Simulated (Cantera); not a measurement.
Charge: 1 mol acetone, 2.6 mol NH3, 11 mol H2, equilibrated at 2102 °C and 2900000 Pa.

Equilibrium computed with Cantera from the NASA thermochemical tables; the gas is ideal and each condensed phase is pure. Candidate condensed phases: C, C6H6, C7H8, C8H18, H2O; 136 gas species. The feed counts by its element totals alone. Kinetics and transport are ignored.

Base state: H2 0.867, N2 0.0582, CO 0.0496, HCN 0.0114, C2H2 (acetylene) 0.00538, CH4 0.00405, H 0.00244, HNC 0.00115 (mole fractions); condensed: C(graphite).

**Question.** What changes in the equilibrium state with this change: acetone replaced by C2H2?

**Answer.** 
```json
[
 {"species": "H2", "before": "0.867", "after": "0.904"},
 {"species": "N2", "before": "0.0582", "after": "0.0688"},
 {"species": "HCN", "before": "0.0114", "after": "0.0127"},
 {"species": "CO", "before": "0.0496", "after": "0"},
 {"species": "H2O", "before": "4.21e-5", "after": "0"},
 {"species": "NH3", "before": "6.73e-5", "after": "7.79e-5"},
 {"species": "C(graphite), mol", "before": "1.43", "after": "1.48"}
]
```

**Question.** What changes in the equilibrium state with this change: pressure from 2900000 Pa to 20.0 Pa?

**Answer.** 
| species | before | after |
|---|---|---|
| H | 0.00244 | 0.577 |
| H2 | 0.867 | 0.335 |
| N2 | 0.0582 | 0.0421 |
| HCN | 0.0114 | 0.00606 |
| CO | 0.0496 | 0.0352 |
| CH4 | 0.00405 | 4.18e-9 |
| C2H4 | 0.000157 | <1e-9 |
| C3 | 2.20e-9 | 0.000320 |
| C | <1e-9 | 0.000136 |
| C(graphite), mol | 1.43 | 1.63 |
